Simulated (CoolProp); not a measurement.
A simple Rankine cycle with isopentane: condensing at 294.15 K, boiler at 0.581 MPa, turbine inlet 378.3 K, turbine efficiency 0.65, pump efficiency 0.6, no recuperator. Each further row changes one setting.

Values from CoolProp's reference Helmholtz-energy equation of state, Lemmon 2006. It is a short technical equation, of lower accuracy than the large ones.

```csv
case,thermal efficiency (%),net work (kJ/kg),heat in (kJ/kg),turbine exit temperature (K),volume ratio over the turbine
as stated,9.9,48.0,487,344.9,7.46
turbine inlet 398.3 K,9.7,51.5,531,365.8,7.36
condensing temperature 286.15 K,10.9,55.2,505,340.7,10.0
boiler pressure 0.407 MPa,8.3,40.9,493,352.1,5.10
turbine efficiency 0.55,8.3,40.4,487,348.9,7.56
```
